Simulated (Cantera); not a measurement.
An adiabatic, constant-volume homogeneous reactor starts with C2H4 : O2 : N2 = 1 : 3.95 : 14.8 (molar parts), equivalence ratio 0.76, at 1100 K and 2180 Torr. Integrator tolerance rtol = 1e-08.

Computed with Cantera and GRI-Mech 3.0 (53 species, 325 reactions). GRI-Mech 3.0 was tuned for natural gas; its chemistry of ethylene as a main component is partial and can be far from experiment.

**Question.** What does this change do: pressure from 2180 Torr to 383 Torr?

**Answer.** 
| quantity | before | after |
|---|---|---|
| time of steepest temperature rise | 9.42 ms | 4.10 ms |
| temperature at 1.00 s | 2832 K | 2717 K |
| equilibrium temperature | 2832 K | 2717 K |
| x(C2H4) at 1.00 s | <1e-12 (gas-phase equilibrium <1e-12) | <1e-12 (gas-phase equilibrium <1e-12) |
| x(O2) at 1.00 s | 0.0461 (gas-phase equilibrium 0.0461) | 0.0494 (gas-phase equilibrium 0.0494) |
| x(C2H) at 1.00 s | <1e-12 (gas-phase equilibrium <1e-12) | <1e-12 (gas-phase equilibrium <1e-12) |
| x(HCO) at 1.00 s | 3.18e-8 (gas-phase equilibrium 3.18e-8) | 1.54e-8 (gas-phase equilibrium 1.54e-8) |
| x(CH2CO) at 1.00 s | <1e-12 (gas-phase equilibrium <1e-12) | <1e-12 (gas-phase equilibrium <1e-12) |

**Question.** What does this change do: C2H4 1 to 0.43 parts?

**Answer.** 
```json
[
 {"quantity": "time of steepest temperature rise", "before": "9.42 ms", "after": "6.82 ms"},
 {"quantity": "temperature at 1.00 s", "before": "2832 K", "after": "2103 K"},
 {"quantity": "equilibrium temperature", "before": "2832 K", "after": "2103 K"},
 {"quantity": "x(C2H4) at 1.00 s", "before": "<1e-12 (gas-phase equilibrium <1e-12)", "after": "<1e-12 (gas-phase equilibrium <1e-12)"},
 {"quantity": "x(O2) at 1.00 s", "before": "0.0461 (gas-phase equilibrium 0.0461)", "after": "0.134 (gas-phase equilibrium 0.134)"},
 {"quantity": "x(C2H) at 1.00 s", "before": "<1e-12 (gas-phase equilibrium <1e-12)", "after": "<1e-12 (gas-phase equilibrium <1e-12)"},
 {"quantity": "x(HCO) at 1.00 s", "before": "3.18e-8 (gas-phase equilibrium 3.18e-8)", "after": "1.88e-12 (gas-phase equilibrium 1.86e-12)"},
 {"quantity": "x(CH2CO) at 1.00 s", "before": "<1e-12 (gas-phase equilibrium <1e-12)", "after": "<1e-12 (gas-phase equilibrium <1e-12)"}
]
```
